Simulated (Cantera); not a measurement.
Standard-state values (1 bar) from the NASA 1993 polynomials, evaluated with Cantera. Values are per mole of reaction as written; species without (g) are pure solids or liquids, kept so even where they would boil at 1 bar.

2 Li2O + O2(g) + 4 HCl(g) → 4 LiCl(g) + 4 OH(g), with ΔH° = 941.2 kJ and ΔS° = 558.0 J/K at 300 K.

Question: How far is the shortcut ΔG° ≈ ΔH°(300 K) − T·ΔS°(300 K) from the full temperature-dependent value at 448, 498, 548, 598, 648, 698 K?

Answer: 
| T (K) | shortcut (kJ) | full (kJ) | difference (kJ) | difference in log10 K |
|---|---|---|---|---|
| 448 | 691.2 | 691.5 | -0.3 | 0.03 |
| 498 | 663.3 | 663.9 | -0.6 | 0.06 |
| 548 | 635.4 | 636.4 | -1.1 | 0.10 |
| 598 | 607.5 | 609.1 | -1.6 | 0.14 |
| 648 | 579.6 | 581.9 | -2.4 | 0.19 |
| 698 | 551.7 | 554.9 | -3.2 | 0.24 |
The shortcut ignores the heat-capacity change of the reaction.
